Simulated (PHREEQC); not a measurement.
Dissolve 0.12 mmol/kgw NH4HF2, 18 mmol/kgw (NH4)2SiF6, 0.5 mmol/kgw H3BO3 and 12 mmol/kgw HCl at 25 °C. Closed to the air; pH follows from the charge balance.

Model: ion-association model, phreeqc.dat, run in PHREEQC.

Q: Give the saturation index SI = log(IAP/K) of SiO2(a) (SiO2), Quartz (SiO2), before anything precipitates. Which could form?

A: SiO2(a) -0.32; Quartz +0.95. Supersaturated: Quartz. (pH 2.04.)

SiF6-2 is the database's only silicon fluoride. Real BF4- forms and hydrolyses slowly; the run takes it at equilibrium.
